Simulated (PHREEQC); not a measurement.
Part of a PHREEQC output (ion-association model, wateq4f.dat) (species under 1e-09 mol/kgw left out):

```
Initial solution 1.

-----------------------------Solution composition------------------------------

	Elements           Molality       Moles

	Ca                7.200e-04   7.200e-04
	Cl                9.944e-02   9.944e-02
	Mn(2)             1.600e-04   1.600e-04
	S(6)              1.600e-04   1.600e-04

----------------------------Description of solution----------------------------

                                       pH  =   1.099      Charge balance
                                       pe  =   4.000
                        Activity of water  =   0.997
                 Ionic strength (mol/kgw)  =   1.005e-01
                       Mass of water (kg)  =   1.000e+00
                 Total alkalinity (eq/kg)  =  -9.800e-02
                       Temperature (°C)  =  65.00
                  Electrical balance (eq)  =  -4.605e-14
 Percent error, 100*(Cat-|An|)/(Cat+|An|)  =  -0.00
                               Iterations  =   9
                                  Total H  = 1.111104e+02
                                  Total O  = 5.550686e+01

----------------------------Distribution of species----------------------------

                                               Log       Log       Log    mole V
   Species          Molality    Activity  Molality  Activity     Gamma  cm³/mol

   H+              9.786e-02   7.965e-02    -1.009    -1.099    -0.089      0.00
   H2O             5.551e+01   9.966e-01     1.744    -0.001     0.000     18.37
Ca            7.200e-04
   Ca+2            7.192e-04   2.609e-04    -3.143    -3.583    -0.440     (0)
   CaHSO4+         4.493e-07   3.438e-07    -6.348    -6.464    -0.116     (0)
   CaSO4           3.714e-07   3.801e-07    -6.430    -6.420     0.010     (0)
Cl            9.944e-02
   Cl-             9.942e-02   7.438e-02    -1.003    -1.129    -0.126     (0)
   MnCl+           2.048e-05   1.574e-05    -4.689    -4.803    -0.114     (0)
   MnCl2           4.994e-07   5.111e-07    -6.302    -6.292     0.010     (0)
   MnCl3-          1.362e-08   1.047e-08    -7.866    -7.980    -0.114     (0)
Mn(2)         1.600e-04
   Mn+2            1.389e-04   5.194e-05    -3.857    -4.284    -0.427     (0)
   MnCl+           2.048e-05   1.574e-05    -4.689    -4.803    -0.114     (0)
   MnCl2           4.994e-07   5.111e-07    -6.302    -6.292     0.010     (0)
   MnSO4           9.289e-08   9.506e-08    -7.032    -7.022     0.010     (0)
   MnCl3-          1.362e-08   1.047e-08    -7.866    -7.980    -0.114     (0)
S(6)          1.600e-04
   HSO4-           1.439e-04   1.096e-04    -3.842    -3.960    -0.118     (0)
   SO4-2           1.518e-05   5.252e-06    -4.819    -5.280    -0.461     (0)
   CaHSO4+         4.493e-07   3.438e-07    -6.348    -6.464    -0.116     (0)
   CaSO4           3.714e-07   3.801e-07    -6.430    -6.420     0.010     (0)
   MnSO4           9.289e-08   9.506e-08    -7.032    -7.022     0.010     (0)

------------------------------Saturation indices-------------------------------

  Phase               SI** log IAP   log K(338 K,   1 atm)

  Birnessite      -35.49      8.11   43.60  MnO2
  Gypsum           -4.19     -8.87   -4.67  CaSO4:2H2O
  H2(g)           -10.20    -13.50   -3.30  H2
  H2O(g)           -0.60     -0.00    0.60  H2O
  Hausmannite     -48.37      3.93   52.30  Mn3O4
  Manganite       -22.33      3.01   25.34  MnOOH
  MnCl2:4H2O      -10.76     -6.55    4.22  MnCl2:4H2O
  MnSO4           -10.89     -9.56    1.33  MnSO4
  Nsutite         -34.46      8.11   42.56  MnO2
  O2(g)           -50.92    -54.00   -3.08  O2
  Portlandite     -21.50     -1.39   20.11  Ca(OH)2
  Pyrochroite     -17.29     -2.09   15.20  Mn(OH)2
  Pyrolusite      -27.63      8.11   35.73  MnO2

**For a gas, SI = log10(fugacity). Fugacity = pressure * phi / 1 atm.
  For ideal gases, phi = 1.
```

Q: What share of the S does its main species hold, and what mean charge does dissolved S carry?

A: HSO4- holds 90 % of the S; over all its species the charge per S is -1.09.

No solid was allowed to form. Species that the database lacks are ignored. Away from 25 °C the constants follow the database's enthalpies or fits; those with neither stay at their 25 °C values. Rows of some solids may be left out of the saturation table. The pe isn't typed and stays at its default of 4, so the indices of metals, sulfur and redox gases mean little. Solids whose constants lack an enthalpy keep their 25 °C log K in the table.
